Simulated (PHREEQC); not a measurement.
Model water analysis in mg/L, 25 °C, pH 6.57, pe 9: Na 9.6; K 0.000319; Ca 9; Mg 1.75; Cl 12.9; S(6) as SO4 14.2; Alkalinity as HCO3 19.4; Ba 2.96.

Valence states are taken as typed.

The numbers come from PHREEQC with the ion-association model, wateq4f.dat.

No solid was allowed to form.

**Question.** Estimate the charge-balance error.

**Answer.** charge-balance error 3.8 %.

**Question.** In which forms is Mg present?

**Answer.** Mg+2 97 %, MgSO4 2.3 % of the Mg.

The solution is supersaturated, for example in Barite, so a real one may precipitate; this is no full list. Complexes and solids missing from the database can't appear.
